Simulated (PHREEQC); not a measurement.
HCl is added in steps, without added water, to 1 kg of water holding 100 mmol/kgw NaOH and 0.014 mmol/kgw H4SiO4, at 25 °C. Oxygen alone is held at its pressure in air (log pO2 = -0.68). The system is closed to CO2. Nothing may precipitate in this run.

Base run: PHREEQC, ion-association model, wateq4f.dat. Each further column changes one thing. The table gives H3SiO4- (mol/kgw).

```json
[
 {"HCl added (mol)": "0", "base": "6.88e-6", "0.031 mol/kgw H3PO4 added": "1.18e-5", "temperature from 25 to 65 °C": "8.25e-6", "solids may form": "6.88e-6"},
 {"HCl added (mol)": "0.0125", "base": "7.35e-6", "0.031 mol/kgw H3PO4 added": "1.27e-5", "temperature from 25 to 65 °C": "8.69e-6", "solids may form": "7.35e-6"},
 {"HCl added (mol)": "0.025", "base": "7.88e-6", "0.031 mol/kgw H3PO4 added": "1.32e-5", "temperature from 25 to 65 °C": "9.18e-6", "solids may form": "7.88e-6"},
 {"HCl added (mol)": "0.0375", "base": "8.49e-6", "0.031 mol/kgw H3PO4 added": "8.77e-6", "temperature from 25 to 65 °C": "9.73e-6", "solids may form": "8.49e-6"},
 {"HCl added (mol)": "0.04375", "base": "8.84e-6", "0.031 mol/kgw H3PO4 added": "8.41e-8", "temperature from 25 to 65 °C": "1.00e-5", "solids may form": "8.84e-6"},
 {"HCl added (mol)": "0.05625", "base": "9.62e-6", "0.031 mol/kgw H3PO4 added": "1.36e-8", "temperature from 25 to 65 °C": "1.07e-5", "solids may form": "9.62e-6"},
 {"HCl added (mol)": "0.06875", "base": "1.06e-5", "0.031 mol/kgw H3PO4 added": "2.01e-10", "temperature from 25 to 65 °C": "1.14e-5", "solids may form": "1.06e-5"},
 {"HCl added (mol)": "0.08125", "base": "1.17e-5", "0.031 mol/kgw H3PO4 added": "8.50e-13", "temperature from 25 to 65 °C": "1.22e-5", "solids may form": "1.17e-5"},
 {"HCl added (mol)": "0.09375", "base": "1.30e-5", "0.031 mol/kgw H3PO4 added": "3.40e-13", "temperature from 25 to 65 °C": "1.29e-5", "solids may form": "1.30e-5"},
 {"HCl added (mol)": "0.1062", "base": "5.38e-13", "0.031 mol/kgw H3PO4 added": "1.90e-13", "temperature from 25 to 65 °C": "1.66e-12", "solids may form": "5.38e-13"},
 {"HCl added (mol)": "0.1125", "base": "2.71e-13", "0.031 mol/kgw H3PO4 added": "1.52e-13", "temperature from 25 to 65 °C": "8.36e-13", "solids may form": "2.71e-13"},
 {"HCl added (mol)": "0.125", "base": "1.38e-13", "0.031 mol/kgw H3PO4 added": "1.06e-13", "temperature from 25 to 65 °C": "4.26e-13", "solids may form": "1.38e-13"},
 {"HCl added (mol)": "0.1375", "base": "9.37e-14", "0.031 mol/kgw H3PO4 added": "8.08e-14", "temperature from 25 to 65 °C": "2.89e-13", "solids may form": "9.37e-14"},
 {"HCl added (mol)": "0.15", "base": "7.14e-14", "0.031 mol/kgw H3PO4 added": "6.50e-14", "temperature from 25 to 65 °C": "2.21e-13", "solids may form": "7.14e-14"}
]
```

 H3PO4, which wateq4f.dat lacks, is added to it with the constant of phreeqc.dat. Constants without temperature data keep their 25 °C values here. Solids allowed in the column 'solids may form': SiO2(a), Halite.
